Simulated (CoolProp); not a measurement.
A single-stage vapour-compression cycle with the fluid: evaporating at 276.15 K (dew point), condensing at 317.15 K (bubble point), superheat 0 K, subcooling 5 K, compressor efficiency 0.65, no pressure losses. The same conditions are run with several fluids, on thermodynamics alone (safety and materials aside).

The numbers come from the reference Helmholtz-energy equation of state of each fluid (n-pentane: Thol 2019; R1123: Akasaka 2020; R152A: Outcalt 1996; R404A: Lemmon 2003; the fluoroketone C6F12O (FK-5-1-12): McLinden 2015; carbonyl sulfide: Lemmon 2006) in CoolProp. Blends and air are pseudo-pure fits.

Problem. Rank n-pentane, R1123, R152A, R404A, the fluoroketone C6F12O (FK-5-1-12), carbonyl sulfide by cooling COP, highest first.

Solution. n-pentane (3.87), R152A (3.78), carbonyl sulfide (3.70), the fluoroketone C6F12O (FK-5-1-12) (3.36), R404A (3.28), R1123 (3.09)

```tsv
fluid	pressure ratio	discharge temperature (K)	refrigerating effect (kJ/kg)	volumetric capacity (kJ/m³)
n-pentane	4.71	325.0	300	268
R1123	2.80	337.6	109	5780
R152A	3.44	345.9	240	2220
R404A	3.05	331.2	109	3650
the fluoroketone C6F12O (FK-5-1-12)	5.82	317.2	61.1	125
carbonyl sulfide	2.81	369.0	219	4560
```

The compression ends wet for: the fluoroketone C6F12O (FK-5-1-12).
